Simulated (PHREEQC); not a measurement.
PHREEQC input (Pitzer model, pitzer.dat):

```
SOLUTION 1
  temp 25
  units mol/kgw
  pH 7 charge
  C(4) 2.2
  Na 4.4
  S(6) 0.24
  K 0.73
  Br 0.25
END
```

Output (species under 1e-10 mol/kgw left out):

```
Initial solution 1.

-----------------------------Solution composition------------------------------

	Elements           Molality       Moles

	Br                2.500e-01   2.500e-01
	C(4)              2.200e+00   2.200e+00
	K                 7.300e-01   7.300e-01
	Na                4.400e+00   4.400e+00
	S(6)              2.400e-01   2.400e-01

----------------------------Description of solution----------------------------

                                       pH  =  11.965      Charge balance
                                       pe  =   4.000
    Specific Conductance (µS/cm,  25°C)  = 110662
                        Density (g/cm³)  =   1.23515
                               Volume (L)  =   1.05647
                        Activity of water  =   0.898
                 Ionic strength (mol/kgw)  =   7.562e+00
                       Mass of water (kg)  =   1.000e+00
                 Total alkalinity (eq/kg)  =   4.400e+00
                       Total CO2 (mol/kg)  =   2.200e+00
                       Temperature (°C)  =  25.00
                  Electrical balance (eq)  =  -9.426e-14
 Percent error, 100*(Cat-|An|)/(Cat+|An|)  =  -0.00
                               Iterations  =  19
                         Gamma iterations  =   5
                      Osmotic coefficient  =   0.76362
                         Density of water  =   0.99704
                                  Total H  = 1.110286e+02
                                  Total O  = 6.307430e+01

----------------------------Distribution of species----------------------------

                                                    MacInnes  MacInnes
                                MacInnes       Log       Log       Log    mole V
   Species          Molality    Activity  Molality  Activity     Gamma  cm³/mol

   OH-             8.088e-03   8.387e-03    -2.092    -2.076     0.016      6.70
   H2O             5.551e+01   8.979e-01     1.744    -0.047     0.000     18.07
Br            2.500e-01
   Br-             2.500e-01   1.944e-01    -0.602    -0.711    -0.109     26.25
C(4)          2.200e+00
   CO3-2           2.192e+00   7.502e-02     0.341    -1.125    -1.466     10.77
   HCO3-           8.088e-03   1.775e-03    -2.092    -2.751    -0.659     39.82
   CO2             2.025e-09   4.703e-09    -8.694    -8.328     0.366     34.43
K             7.300e-01
   K+              7.300e-01   4.478e-01    -0.137    -0.349    -0.212     12.81
Na            4.400e+00
   Na+             4.400e+00   1.920e+00     0.643     0.283    -0.360      1.58
S(6)          2.400e-01
   SO4-2           2.400e-01   4.503e-03    -0.620    -2.347    -1.727     27.79

------------------------------Saturation indices-------------------------------

  Phase               SI** log IAP   log K(298 K,   1 atm)

  Arcanite         -1.16     -3.04   -1.88  K2SO4
  Burkeite         -3.35     -4.12   -0.77  Na6CO3(SO4)2
  CO2(g)           -6.86     -8.33   -1.47  CO2
  Glaserite        -1.65     -5.46   -3.80  NaK3(SO4)2
  H2O(g)           -1.55     -0.05    1.50  H2O
  Kalicinite       -3.50    -13.44   -9.94  KHCO3
  Mirabilite       -1.01     -2.25   -1.24  Na2SO4:10H2O
  Misenite        -80.20    -91.01  -10.81  K8H6(SO4)7
  Nahcolite        -2.06    -12.81  -10.74  NaHCO3
  Natron           -0.20     -1.03   -0.82  Na2CO3:10H2O
  Thenardite       -1.48     -1.78   -0.30  Na2SO4
  Trona            -2.07    -13.46  -11.38  Na3H(CO3)2:2H2O

**For a gas, SI = log10(fugacity). Fugacity = pressure * phi / 1 atm.
  For ideal gases, phi = 1.
```

No solid was allowed to form. Species that the database lacks are ignored. In brines, pH and single-ion activities rest on the MacInnes convention. Rows of some solids may be left out of the saturation table. The pe isn't typed and stays at its default of 4, so the indices of metals, sulfur and redox gases mean little.
